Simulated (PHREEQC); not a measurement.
Part of a PHREEQC output (ion-association model, wateq4f.dat) (species under 1e-09 mol/kgw left out):

```
Initial solution 1.

-----------------------------Solution composition------------------------------

	Elements           Molality       Moles

	Cd                5.300e-04   5.300e-04
	Cl                2.811e-01   2.811e-01
	Na                2.800e-01   2.800e-01

----------------------------Description of solution----------------------------

                                       pH  =   6.554      Charge balance
                                       pe  =   4.000
                        Activity of water  =   0.990
                 Ionic strength (mol/kgw)  =   2.804e-01
                       Mass of water (kg)  =   1.000e+00
                 Total alkalinity (eq/kg)  =   7.097e-17
                       Temperature (°C)  =  25.00
                  Electrical balance (eq)  =   6.109e-17
 Percent error, 100*(Cat-|An|)/(Cat+|An|)  =   0.00
                               Iterations  =   5
                                  Total H  = 1.110124e+02
                                  Total O  = 5.550622e+01

----------------------------Distribution of species----------------------------

                                               Log       Log       Log    mole V
   Species          Molality    Activity  Molality  Activity     Gamma  cm³/mol

   H+              3.561e-07   2.794e-07    -6.448    -6.554    -0.105      0.00
   OH-             5.223e-08   3.548e-08    -7.282    -7.450    -0.168     (0)
   H2O             5.551e+01   9.905e-01     1.744    -0.004     0.000     18.07
Cd            5.300e-04
   CdCl+           2.964e-04   2.179e-04    -3.528    -3.662    -0.134     (0)
   CdCl2           1.638e-04   1.747e-04    -3.786    -3.758     0.028     (0)
   Cd+2            4.064e-05   1.186e-05    -4.391    -4.926    -0.535     (0)
   CdCl3-          2.884e-05   2.120e-05    -4.540    -4.674    -0.134     (0)
   CdOHCl          2.991e-07   3.190e-07    -6.524    -6.496     0.028     (0)
   CdOH+           4.759e-09   3.498e-09    -8.323    -8.456    -0.134     (0)
Cl            2.811e-01
   Cl-             2.803e-01   1.923e-01    -0.552    -0.716    -0.164     (0)
   CdCl+           2.964e-04   2.179e-04    -3.528    -3.662    -0.134     (0)
   CdCl2           1.638e-04   1.747e-04    -3.786    -3.758     0.028     (0)
   CdCl3-          2.884e-05   2.120e-05    -4.540    -4.674    -0.134     (0)
   CdOHCl          2.991e-07   3.190e-07    -6.524    -6.496     0.028     (0)
Na            2.800e-01
   Na+             2.800e-01   2.037e-01    -0.553    -0.691    -0.138     (0)

------------------------------Saturation indices-------------------------------

  Phase               SI** log IAP   log K(298 K,   1 atm)

  Cd(gamma)       -26.52    -12.93   13.59  Cd
  Cd(OH)2          -5.48      8.17   13.65  Cd(OH)2
  Cd(OH)2(a)       -5.56      8.17   13.73  Cd(OH)2
  CdCl2            -5.68     -6.36   -0.68  CdCl2
  CdCl2:2.5H2O     -4.43     -6.37   -1.94  CdCl2:2.5H2O
  CdCl2:H2O        -4.65     -6.36   -1.71  CdCl2:H2O
  CdMetal         -26.42    -12.93   13.49  Cd
  CdOHCl           -2.61      0.91    3.52  CdOHCl
  H2(g)           -21.11    -24.26   -3.15  H2
  H2O(g)           -1.51     -0.00    1.51  H2O
  Halite           -2.99     -1.41    1.58  NaCl
  Monteponite      -5.59      8.18   13.77  CdO
  O2(g)           -40.98    -43.87   -2.89  O2

**For a gas, SI = log10(fugacity). Fugacity = pressure * phi / 1 atm.
  For ideal gases, phi = 1.
```

What share of the Cd does its main species hold, and what mean charge does dissolved Cd carry?

CdCl+ holds 56 % of the Cd; over all its species the charge per Cd is 0.66.

Precipitation was switched off in this run. Rows of some solids may be left out of the saturation table. The pe isn't typed and stays at its default of 4, so the indices of metals, sulfur and redox gases mean little.
